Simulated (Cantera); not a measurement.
An isothermal, constant-pressure homogeneous reactor starts with CH4 : H2 : CO2 = 0.011 : 1 : 0.016 (molar parts), at 2425 K and 10.00 Torr.

Model: GRI-Mech 3.0 (53 species, 325 reactions), integrated in Cantera. Radical loss at walls, strong at low pressure, is not modelled.

x: mole fraction; the columns are a selection and need not sum to one.

```tsv
t (s)	x CH4	x H2	x CO2	x CH2O	x HO2	x C2H2	x H2O2
7.00e-5	0.0106	0.973	0.0156	2.84e-9	<1e-12	[?]	<1e-12
0.000195	0.0104	0.972	0.0155	3.97e-8	1.61e-12	[?]	<1e-12
0.000545	0.00990	0.969	0.0147	2.24e-7	3.61e-12	[?]	<1e-12
0.00152	0.00857	0.959	0.0103	5.23e-7	6.63e-12	[?]	<1e-12
0.00424	0.00481	0.940	0.00102	6.68e-7	8.04e-12	[?]	<1e-12
0.0118	0.00107	0.932	4.05e-5	2.63e-7	1.07e-11	[?]	<1e-12
0.0330	0.000313	0.925	3.86e-5	1.01e-7	1.03e-11	[?]	<1e-12
0.0921	0.000119	0.915	3.08e-5	4.13e-8	6.12e-12	[?]	<1e-12
0.257	8.20e-6	0.895	2.14e-5	3.63e-9	3.44e-12	[?]	<1e-12
0.717	7.09e-12	0.858	2.06e-5	1.58e-10	5.02e-12	<1e-12	<1e-12
2.00	2.88e-12	0.832	2.05e-5	1.09e-10	6.40e-12	<1e-12	<1e-12
```

**Question.** Fill in the missing entries.

**Answer.** 
- 7.00e-5, x C2H2: 3.09e-9
- 0.000195, x C2H2: 1.28e-7
- 0.000545, x C2H2: 5.05e-6
- 0.00152, x C2H2: 0.000138
- 0.00424, x C2H2: 0.00166
- 0.0118, x C2H2: 0.00377
- 0.0330, x C2H2: 0.00330
- 0.0921, x C2H2: 0.00143
- 0.257, x C2H2: 7.21e-5
